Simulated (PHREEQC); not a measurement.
Predominance of Cd at 25 °C: total Cd 5e-06 mol/kgw, in an inert sodium salt; pH is set by adding NaOH or an inert acid, and the ionic strength runs from 0.10 to 0.49 mol/kgw over the map. No CO2 enters from the air. The second axis is log10 of total C(4) in mol/kgw; Cd is present as Cd, under 0.21 atm of O2. The run lets Cd(OH)2, Otavite precipitate or redissolve, and no other solid.  Each point names the form that holds most of the Cd.

Model: ion-association model, wateq4f.dat, run in PHREEQC.

```
log total C(4) | pH from 2 to 12 in steps of 0.83
    -1 | a  a  a  a  a  b  b  b  b  b  b  b  c
 -1.42 | a  a  a  a  a  a  b  b  b  b  b  b  c
 -1.83 | a  a  a  a  a  a  b  b  b  b  b  b  c
 -2.25 | a  a  a  a  a  a  b  b  b  b  b  b  c
 -2.67 | a  a  a  a  a  a  a  b  b  b  b  b  c
 -3.08 | a  a  a  a  a  a  a  b  b  b  b  c  c
  -3.5 | a  a  a  a  a  a  a  a  b  b  b  c  c
 -3.92 | a  a  a  a  a  a  a  a  b  b  b  c  c
 -4.33 | a  a  a  a  a  a  a  a  a  b  c  c  c
 -4.75 | a  a  a  a  a  a  a  a  a  b  c  c  c
 -5.17 | a  a  a  a  a  a  a  a  a  a  c  c  c
 -5.58 | a  a  a  a  a  a  a  a  a  a  c  c  c
    -6 | a  a  a  a  a  a  a  a  a  a  c  c  c
```

Key: a = Cd+2, b = Otavite (solid), c = Cd(OH)2 (solid).

Phases and species missing from the database can't appear, and slow reactions may keep a real system off this map.
